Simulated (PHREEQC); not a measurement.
Part of a PHREEQC output (ion-association model, wateq4f.dat) (species under 1e-09 mol/kgw left out):

```
Initial solution 1.

-----------------------------Solution composition------------------------------

	Elements           Molality       Moles

	B                 5.200e-03   5.200e-03
	Na                8.560e-02   8.560e-02
	P                 8.300e-02   8.300e-02

----------------------------Description of solution----------------------------

                                       pH  =   5.389      Charge balance
                                       pe  =   4.000
                        Activity of water  =   0.997
                 Ionic strength (mol/kgw)  =   8.792e-02
                       Mass of water (kg)  =   1.000e+00
                 Total alkalinity (eq/kg)  =   2.600e-03
                       Temperature (°C)  =  25.00
                  Electrical balance (eq)  =  -4.281e-16
 Percent error, 100*(Cat-|An|)/(Cat+|An|)  =  -0.00
                               Iterations  =   9
                                  Total H  = 1.111914e+02
                                  Total O  = 5.585382e+01

----------------------------Distribution of species----------------------------

                                               Log       Log       Log    mole V
   Species          Molality    Activity  Molality  Activity     Gamma  cm³/mol

   H+              4.915e-06   4.083e-06    -5.308    -5.389    -0.081      0.00
   OH-             3.170e-09   2.445e-09    -8.499    -8.612    -0.113     (0)
   H2O             5.551e+01   9.970e-01     1.744    -0.001     0.000     18.07
B             5.200e-03
   H3BO3           5.199e-03   5.305e-03    -2.284    -2.275     0.009     (0)
   H2BO3-          9.894e-07   7.478e-07    -6.005    -6.126    -0.122     (0)
Na            8.560e-02
   Na+             8.544e-02   6.752e-02    -1.068    -1.171    -0.102     (0)
   NaHPO4-         1.608e-04   1.280e-04    -3.794    -3.893    -0.099     (0)
P             8.300e-02
   H2PO4-          8.032e-02   6.393e-02    -1.095    -1.194    -0.099     (0)
   HPO4-2          2.481e-03   9.723e-04    -2.605    -3.012    -0.407     (0)
   NaHPO4-         1.608e-04   1.280e-04    -3.794    -3.893    -0.099     (0)
   H3PO4           3.766e-05   3.843e-05    -4.424    -4.415     0.009     (0)

------------------------------Saturation indices-------------------------------

  Phase               SI** log IAP   log K(298 K,   1 atm)

  H2(g)           -18.78    -21.93   -3.15  H2
  H2O(g)           -1.51     -0.00    1.51  H2O
  O2(g)           -45.63    -48.53   -2.89  O2

**For a gas, SI = log10(fugacity). Fugacity = pressure * phi / 1 atm.
  For ideal gases, phi = 1.
```

### Question
What share of the P does its main species hold, and what mean charge does dissolved P carry?

### Answer
H2PO4- holds 97 % of the P; over all its species the charge per P is -1.03.

This is a speciation only: nothing precipitates in the calculation. H3PO4, which wateq4f.dat lacks, is added to it with the constant of phreeqc.dat. Rows of some solids may be left out of the saturation table. The pe isn't typed and stays at its default of 4, so the indices of metals, sulfur and redox gases mean little.
